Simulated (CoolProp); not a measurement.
The fluid at 293.15 K and 1.02 MPa (liquid) is heated at constant pressure to 415.1 K. The same conditions are run with several fluids, on thermodynamics alone (safety and materials aside).

Model: reference Helmholtz-energy equation of state of each fluid (R365MFC: Lemmon 2016; ethylbenzene: Zhou 2012; R1234ze(E): Thol 2016; n-perfluorohexane: Gao 2022; n-decane: Lemmon 2006), in CoolProp.

Q: Rank R365MFC, ethylbenzene, R1234ze(E), n-perfluorohexane, n-decane by heat (kJ/kg), highest first.

A: R365MFC (316), n-decane (294), R1234ze(E) (288), ethylbenzene (236), n-perfluorohexane (140)

| fluid | final phase | final density (kg/m³) |
|---|---|---|
| R365MFC | gas | 53.7 |
| ethylbenzene | liquid | 756 |
| R1234ze(E) | gas | 36.5 |
| n-perfluorohexane | liquid | 1220 |
| n-decane | liquid | 634 |
